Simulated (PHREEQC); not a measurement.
Part of a PHREEQC output (ion-association model, wateq4f.dat) (species under 1e-09 mol/kgw left out):

```
Initial solution 1.

-----------------------------Solution composition------------------------------

	Elements           Molality       Moles

	Cl                1.620e-04   1.620e-04
	F                 1.300e-04   1.300e-04
	N(5)              1.740e-02   1.740e-02
	Na                1.300e-04   1.300e-04
	Ni                8.100e-05   8.100e-05
	Pb                8.700e-03   8.700e-03

----------------------------Description of solution----------------------------

                                       pH  =   5.007      Charge balance
                                       pe  =   4.000
                        Activity of water  =   1.000
                 Ionic strength (mol/kgw)  =   2.438e-02
                       Mass of water (kg)  =   1.000e+00
                 Total alkalinity (eq/kg)  =   2.485e-13
                       Temperature (°C)  =  25.00
                  Electrical balance (eq)  =   3.302e-12
 Percent error, 100*(Cat-|An|)/(Cat+|An|)  =   0.00
                               Iterations  =   7
                                  Total H  = 1.110125e+02
                                  Total O  = 5.555843e+01

----------------------------Distribution of species----------------------------

                                               Log       Log       Log    mole V
   Species          Molality    Activity  Molality  Activity     Gamma  cm³/mol

   H+              1.116e-05   9.844e-06    -4.952    -5.007    -0.054      0.00
   OH-             1.188e-09   1.017e-09    -8.925    -8.993    -0.068     (0)
   H2O             5.551e+01   9.996e-01     1.744    -0.000     0.000     18.07
Cl            1.620e-04
   Cl-             1.389e-04   1.190e-04    -3.857    -3.924    -0.067     (0)
   PbCl+           2.309e-05   1.987e-05    -4.637    -4.702    -0.065     (0)
   NiCl+           1.541e-08   1.327e-08    -7.812    -7.877    -0.065     (0)
   PbCl2           3.727e-09   3.748e-09    -8.429    -8.426     0.002     (0)
F             1.300e-04
   F-              1.195e-04   1.023e-04    -3.923    -3.990    -0.068     (0)
   PbF+            8.865e-06   7.630e-06    -5.052    -5.117    -0.065     (0)
   HF              1.502e-06   1.510e-06    -5.823    -5.821     0.002     (0)
   NiF+            1.052e-07   9.058e-08    -6.978    -7.043    -0.065     (0)
   PbF2            1.584e-08   1.593e-08    -7.800    -7.798     0.002     (0)
   NaF             6.562e-09   6.599e-09    -8.183    -8.181     0.002     (0)
N(5)          1.740e-02
   NO3-            1.639e-02   1.398e-02    -1.785    -1.854    -0.069     (0)
   PbNO3+          1.008e-03   8.676e-04    -2.997    -3.062    -0.065     (0)
Na            1.300e-04
   Na+             1.300e-04   1.121e-04    -3.886    -3.950    -0.064     (0)
   NaF             6.562e-09   6.599e-09    -8.183    -8.181     0.002     (0)
Ni            8.100e-05
   Ni+2            8.088e-05   4.438e-05    -4.092    -4.353    -0.261     (0)
   NiF+            1.052e-07   9.058e-08    -6.978    -7.043    -0.065     (0)
   NiCl+           1.541e-08   1.327e-08    -7.812    -7.877    -0.065     (0)
Pb            8.700e-03
   Pb+2            7.644e-03   4.195e-03    -2.117    -2.377    -0.261     (0)
   PbNO3+          1.008e-03   8.676e-04    -2.997    -3.062    -0.065     (0)
   PbCl+           2.309e-05   1.987e-05    -4.637    -4.702    -0.065     (0)
   PbOH+           9.650e-06   8.306e-06    -5.015    -5.081    -0.065     (0)
   PbF+            8.865e-06   7.630e-06    -5.052    -5.117    -0.065     (0)
   Pb2OH+3         3.009e-06   7.800e-07    -5.522    -6.108    -0.586     (0)
   PbF2            1.584e-08   1.593e-08    -7.800    -7.798     0.002     (0)
   PbCl2           3.727e-09   3.748e-09    -8.429    -8.426     0.002     (0)

------------------------------Saturation indices-------------------------------

  Phase               SI** log IAP   log K(298 K,   1 atm)

  Bunsenite        -6.79      5.66   12.45  NiO
  Cotunnite        -5.46    -10.23   -4.77  PbCl2
  H2(g)           -18.01    -21.16   -3.15  H2
  H2O(g)           -1.51     -0.00    1.51  H2O
  Halite           -9.46     -7.87    1.58  NaCl
  Litharge         -5.08      7.64   12.72  PbO
  Massicot         -5.27      7.64   12.91  PbO
  Matlockite       -0.86    -10.29   -9.43  PbClF
  Minium          -32.77     40.92   73.69  Pb3O4
  Ni(OH)2          -5.14      5.66   10.80  Ni(OH)2
  O2(g)           -47.16    -50.05   -2.89  O2
  Pb(OH)2          -0.51      7.64    8.15  Pb(OH)2
  Pb2O(OH)2       -10.93     15.27   26.20  PbO:Pb(OH)2
  Pb2O3           -27.75     33.29   61.04  Pb2O3
  PbF2             -2.92    -10.36   -7.44  PbF2
  PbMetal         -14.65    -10.38    4.27  Pb
  PbO:0.3H2O       -5.34      7.64   12.98  PbO:0.33H2O
  Plattnerite     -23.65     25.65   49.30  PbO2

**For a gas, SI = log10(fugacity). Fugacity = pressure * phi / 1 atm.
  For ideal gases, phi = 1.
```

Problem. What share of the Pb does its main species hold, and what mean charge does dissolved Pb carry?

Solution. Pb+2 holds 88 % of the Pb; over all its species the charge per Pb is 1.88.

This is a speciation only: nothing precipitates in the calculation. Rows of some solids may be left out of the saturation table. The pe isn't typed and stays at its default of 4, so the indices of metals, sulfur and redox gases mean little.
